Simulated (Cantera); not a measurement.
Charge: 1 mol TiO₂, 1.2 mol CH₄, 0.23 mol N₂, equilibrated at 2598 K and 13300 Pa.

These are equilibrium values from Cantera (NASA tables, ideal gas, pure condensed phases), not measurements of a reactor. Candidate condensed phases: C, C₆H₆, C₇H₈, C₈H₁₈, H₂O, Ti, TiC, TiN, TiO, TiO₂, Ti₂O₃, Ti₃O₅, Ti₄O₇; 139 gas species. Mutual solubility and eutectic melting of coexisting phases are not modelled. TiN, TiO: taken at fixed stoichiometry. Condensed phases not in the tables: solid solutions among these carbides, nitrides and lower oxides. Kinetics and transport are ignored.

Base state: H₂ 0.568, CO 0.304, H 0.0786, N₂ 0.0363, Ti 0.00691, TiO 0.00572, H₂O 0.000109, HCN 5.25e-5 (mole fractions); condensed: TiN(s) + TiO(l).

Task: What changes in the equilibrium state with this change: temperature from 2598 K to 1523.15 K?

Result: 
| species | before | after |
|---|---|---|
| H₂ | 0.568 | 0.668 |
| CO | 0.304 | 0.325 |
| N₂ | 0.0363 | 0.00682 |
| H | 0.0786 | 5.18e-5 |
| Ti | 0.00691 | <1e-9 |
| TiO | 0.00572 | <1e-9 |
| TiO₂ | 1.82e-5 | <1e-9 |
| CH₄ | 2.26e-8 | 3.85e-5 |
| CO₂ | 9.00e-6 | 2.72e-5 |
| HCN | 5.25e-5 | 2.36e-5 |
| TiN(s), mol | 0.173 | 0.411 |
| TiO(l), mol | 0.777 | 0 |
| TiC(s), mol | 0 | 0.0336 |
| Ti₂O₃(s), mol | 0 | 0.278 |
TiN, TiC: taken at fixed stoichiometry.
